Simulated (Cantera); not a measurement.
What does this Cantera script print?

```python
import numpy as np
import cantera as ct

gas = ct.Solution("gri30.yaml")
gas.TPX = 1200, 26000, {'C2H4': 1, 'O2': 2.14, 'N2': 6.86}
reactor = ct.IdealGasConstPressureReactor(gas, energy="on", clone=False)
net = ct.ReactorNet([reactor])
net.rtol, net.atol = 1e-08, 1e-16
show = ['C2H4', 'O2', 'N2O', 'O', 'H', 'OH', 'NO']
times = np.geomspace(4e-06, 0.3, 10)

steps = ct.SolutionArray(gas, extra=["t"])
rows = []
print(f"{'t/s':>10s}{'T/K':>9s}{'P/Pa':>11s}" + "".join(f"{s:>11s}" for s in show))
for t in times:
    while net.time < t:
        t_next = net.step()
        steps.append(gas.state, t=t_next)
    rows.append([np.interp(t, steps.t, y) for y in (steps.T, steps.P, *steps(*show).X.T)])
    print(f"{t:10.3e}{rows[-1][0]:9.1f}{rows[-1][1]:11.4g}" + "".join(f"{x:11.3e}" for x in rows[-1][2:]))
rate = np.gradient(steps.T, steps.t)
print("integrator steps:", len(steps.t))
if steps.T.max() > steps.T[0] + 200:
    print(f"time of steepest temperature rise: {steps.t[rate.argmax()]:.4e} s")
gas.TPX = 1200, 26000, {'C2H4': 1, 'O2': 2.14, 'N2': 6.86}
gas.equilibrate("HP")
print(f"equilibrium (HP): T = {gas.T:.1f} K  " + "  ".join(f"{s} {gas[s].X[0]:.3e}" for s in show))
```

It prints:

```
       t/s      T/K       P/Pa       C2H4         O2        N2O          O          H         OH         NO
 4.000e-06   1200.0    2.6e+04  1.000e-01  2.140e-01  2.216e-17  6.139e-14  4.130e-13  5.236e-14  6.837e-25
 1.392e-05   1200.0    2.6e+04  1.000e-01  2.140e-01  7.718e-17  1.995e-13  1.600e-12  3.148e-13  9.061e-24
 4.846e-05   1200.0    2.6e+04  1.000e-01  2.140e-01  2.703e-16  1.069e-12  8.974e-12  1.978e-12  1.533e-22
 1.687e-04   1200.0    2.6e+04  1.000e-01  2.140e-01  1.171e-15  3.916e-11  3.299e-10  7.437e-11  1.009e-20
 5.872e-04   1256.5    2.6e+04  9.155e-02  2.032e-01  1.388e-10  9.429e-05  4.426e-04  4.604e-04  1.461e-10
 2.044e-03   2671.8    2.6e+04  6.496e-23  7.675e-03  7.847e-08  7.389e-03  2.802e-02  1.784e-02  1.149e-03
 7.114e-03   2712.5    2.6e+04  1.437e-22  6.356e-03  1.132e-07  6.012e-03  2.462e-02  1.667e-02  3.879e-03
 2.476e-02   2711.0    2.6e+04  1.497e-22  6.158e-03  1.219e-07  5.856e-03  2.445e-02  1.644e-02  4.875e-03
 8.619e-02   2711.0    2.6e+04  1.497e-22  6.157e-03  1.219e-07  5.855e-03  2.445e-02  1.644e-02  4.880e-03
 3.000e-01   2711.0    2.6e+04  1.497e-22  6.157e-03  1.219e-07  5.855e-03  2.445e-02  1.644e-02  4.880e-03
integrator steps: 1622
time of steepest temperature rise: 6.5367e-04 s
equilibrium (HP): T = 2711.0 K  C2H4 1.605e-22  O2 6.157e-03  N2O 1.219e-07  O 5.855e-03  H 2.445e-02  OH 1.644e-02  NO 4.880e-03
```

Cantera simulation using GRI-Mech 3.0 (53 species, 325 reactions); the numbers are that mechanism's predictions, not measurements. GRI-Mech 3.0 was tuned for natural gas; its chemistry of ethylene as a main component is partial and can be far from experiment.
